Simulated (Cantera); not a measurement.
Cantera with NASA thermochemical tables; ideal gases at 1 bar, condensed phases pure. Values are per mole of reaction as written; species without (g) are pure solids or liquids, kept so even where they would boil at 1 bar.

Problem. Between 300 and 1850 K, where is each reaction favourable under standard conditions?
- NF3(g) + Al ⇌ AlN + 3 F(g)

Solution. 
- NF3(g) + Al ⇌ AlN + 3 F(g): ΔG° is -10 kJ at 300 K and -338 kJ at 1850 K; it stays negative (K > 1). ΔH° is 45 kJ and ΔS° 207 J/K at 1850 K.
